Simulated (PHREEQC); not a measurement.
PHREEQC input (ion-association model, wateq4f.dat):

```
SOLUTION 1
  temp 37
  units mmol/kgw
  pH 7 charge
  N(5) 13
  S(6) 3.9
  Cu(2) 3.9
END
```

Output (species under 1e-10 mol/kgw left out):

```
Initial solution 1.

-----------------------------Solution composition------------------------------

	Elements           Molality       Moles

	Cu(2)             3.900e-03   3.900e-03
	N(5)              1.300e-02   1.300e-02
	S(6)              3.900e-03   3.900e-03

----------------------------Description of solution----------------------------

                                       pH  =   1.997      Charge balance
                                       pe  =   4.000
                        Activity of water  =   0.999
                 Ionic strength (mol/kgw)  =   2.367e-02
                       Mass of water (kg)  =   1.000e+00
                 Total alkalinity (eq/kg)  =  -1.300e-02
                       Temperature (°C)  =  37.00
                  Electrical balance (eq)  =   1.668e-15
 Percent error, 100*(Cat-|An|)/(Cat+|An|)  =   0.00
                               Iterations  =   9
                                  Total H  = 1.110254e+02
                                  Total O  = 5.556082e+01

----------------------------Distribution of species----------------------------

                                               Log       Log       Log    mole V
   Species          Molality    Activity  Molality  Activity     Gamma  cm³/mol

   H+              1.144e-02   1.008e-02    -1.942    -1.997    -0.055      0.00
   H2O             5.551e+01   9.995e-01     1.744    -0.000     0.000     18.14
Cu(2)         3.900e-03
   Cu+2            3.450e-03   1.959e-03    -2.462    -2.708    -0.246     (0)
   CuSO4           4.500e-04   4.525e-04    -3.347    -3.344     0.002     (0)
   CuOH+           2.266e-09   1.943e-09    -8.645    -8.711    -0.067     (0)
N(5)          1.300e-02
   NO3-            1.300e-02   1.108e-02    -1.886    -1.956    -0.070     (0)
S(6)          3.900e-03
   SO4-2           1.886e-03   1.045e-03    -2.724    -2.981    -0.257     (0)
   HSO4-           1.564e-03   1.346e-03    -2.806    -2.871    -0.065     (0)
   CuSO4           4.500e-04   4.525e-04    -3.347    -3.344     0.002     (0)

------------------------------Saturation indices-------------------------------

  Phase               SI** log IAP   log K(310 K,   1 atm)

  Antlerite       -11.41     -3.12    8.29  Cu3(OH)4SO4
  Brochantite     -17.17     -1.83   15.34  Cu4(OH)6SO4
  Chalcanthite     -3.09     -5.69   -2.60  CuSO4:5H2O
  Cu(OH)2          -6.92      1.29    8.21  Cu(OH)2
  Cu2(OH)3NO3     -10.13     -1.38    8.75  Cu2(OH)3NO3
  CuOCuSO4        -14.92     -4.40   10.52  CuO:CuSO4
  CuSO4            -8.18     -5.69    2.50  CuSO4
  H2(g)           -11.99    -15.19   -3.20  H2
  H2O(g)           -1.21     -0.00    1.21  H2O
  Langite         -17.50     -1.83   15.67  Cu4(OH)6SO4:H2O
  O2(g)           -55.30    -58.27   -2.97  O2
  Tenorite         -5.90      1.29    7.19  CuO

**For a gas, SI = log10(fugacity). Fugacity = pressure * phi / 1 atm.
  For ideal gases, phi = 1.
```

This is a speciation only: nothing precipitates in the calculation. At this temperature some constants are extrapolated from 25 °C, and those without enthalpy data are left unchanged. Rows of some solids may be left out of the saturation table. The pe isn't typed and stays at its default of 4, so the indices of metals, sulfur and redox gases mean little. Solids whose constants lack an enthalpy keep their 25 °C log K in the table.
